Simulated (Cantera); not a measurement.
An isothermal, constant-pressure homogeneous reactor starts with C2H4 : O2 : N2 = 0.0042 : 0.0065 : 1 (molar parts), at 1298 K and 1000000 Pa.

Detailed kinetics in Cantera: GRI-Mech 3.0 (53 species, 325 reactions). GRI-Mech 3.0 was tuned for natural gas; its chemistry of ethylene as a main component is partial and can be far from experiment.

x: mole fraction; the columns are a selection and need not sum to one.

```json
[
 {"t (s)": "2.00e-5", "x C2H4": "0.00416", "x O2": "0.00643", "x CH2O": "1.05e-10", "x NO2": "<1e-12", "x HCO": "1.62e-12"},
 {"t (s)": "6.54e-5", "x C2H4": "0.00416", "x O2": "0.00643", "x CH2O": "1.71e-8", "x NO2": "<1e-12", "x HCO": "1.95e-10"},
 {"t (s)": "0.000214", "x C2H4": "0.00243", "x O2": "0.00467", "x CH2O": "0.000130", "x NO2": "2.04e-10", "x HCO": "?"},
 {"t (s)": "0.000700", "x C2H4": "0.00108", "x O2": "0.00258", "x CH2O": "5.68e-5", "x NO2": "3.03e-10", "x HCO": "?"},
 {"t (s)": "0.00229", "x C2H4": "0.000505", "x O2": "0.00134", "x CH2O": "2.21e-5", "x NO2": "2.21e-10", "x HCO": "?"},
 {"t (s)": "0.00749", "x C2H4": "0.000233", "x O2": "0.000616", "x CH2O": "7.75e-6", "x NO2": "1.27e-10", "x HCO": "?"},
 {"t (s)": "0.0245", "x C2H4": "0.000115", "x O2": "0.000254", "x CH2O": "2.38e-6", "x NO2": "5.31e-11", "x HCO": "2.24e-10"},
 {"t (s)": "0.0801", "x C2H4": "5.96e-5", "x O2": "9.25e-5", "x CH2O": "6.45e-7", "x NO2": "1.61e-11", "x HCO": "5.32e-11"},
 {"t (s)": "0.262", "x C2H4": "3.40e-5", "x O2": "2.82e-5", "x CH2O": "1.68e-7", "x NO2": "3.60e-12", "x HCO": "1.71e-11"},
 {"t (s)": "0.857", "x C2H4": "2.46e-5", "x O2": "6.34e-6", "x CH2O": "3.82e-8", "x NO2": "<1e-12", "x HCO": "6.80e-12"},
 {"t (s)": "2.80", "x C2H4": "2.31e-5", "x O2": "4.85e-7", "x CH2O": "5.46e-9", "x NO2": "<1e-12", "x HCO": "4.44e-12"},
 {"t (s)": "9.17", "x C2H4": "2.49e-5", "x O2": "3.05e-10", "x CH2O": "2.50e-9", "x NO2": "<1e-12", "x HCO": "4.30e-12"},
 {"t (s)": "30.0", "x C2H4": "2.84e-5", "x O2": "<1e-12", "x CH2O": "1.95e-9", "x NO2": "<1e-12", "x HCO": "4.32e-12"}
]
```

Q: Fill in the missing entries.

A: 
- 0.000214, x HCO: 3.47e-7
- 0.000700, x HCO: 4.71e-8
- 0.00229, x HCO: 8.32e-9
- 0.00749, x HCO: 1.31e-9
